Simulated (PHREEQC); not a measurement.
0.01 g of hydrous ferric oxide (600 m²/g; 0.2 weak and 0.005 strong sites per Fe, Dzombak-Morel constants, diffuse double layer) in 1 kg of water with 0.01 mol/kgw of an inert sodium salt and 2.4e-05 mmol/kgw H3BO3 and 0.0016 mmol/kgw NaAsO2, at 25 °C; the pH is set by adding NaOH or the inert anion's acid. No oxygen is let in. No CO2 enters from the air. Precipitation was switched off in this run.

Computed with PHREEQC (ion-association model, wateq4f.dat).

**Question.** Predict As sorbed (%), surface charge σ (C/m²) at pH = 6, 11.

**Answer.** 
| pH | As sorbed (%) | surface charge σ (C/m²) |
|---|---|---|
| 6 | 80.1 | 0.049 |
| 11 | 4.6 | -0.099 |
